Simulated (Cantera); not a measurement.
Standard-state values (1 bar) from the NASA 1993 polynomials, evaluated with Cantera. Values are per mole of reaction as written; species without (g) are pure solids or liquids, kept so even where they would boil at 1 bar.

Ni3S2 + 3 NiS2 = 2 Ni3S4, with ΔH° = 8.2 kJ and ΔS° = 23.2 J/K at 300 K.

Question: How far is the shortcut ΔG° ≈ ΔH°(300 K) − T·ΔS°(300 K) from the full temperature-dependent value at 425, 450, 475, 500, 525 K?

Answer: 
| T (K) | shortcut (kJ) | full (kJ) | difference (kJ) | difference in log10 K |
|---|---|---|---|---|
| 425 | -1.6 | -1.8 | 0.1 | -0.01 |
| 450 | -2.2 | -2.4 | 0.2 | -0.02 |
| 475 | -2.8 | -3.1 | 0.3 | -0.03 |
| 500 | -3.4 | -3.8 | 0.5 | -0.05 |
| 525 | -4.0 | -4.6 | 0.6 | -0.06 |
The shortcut ignores the heat-capacity change of the reaction.
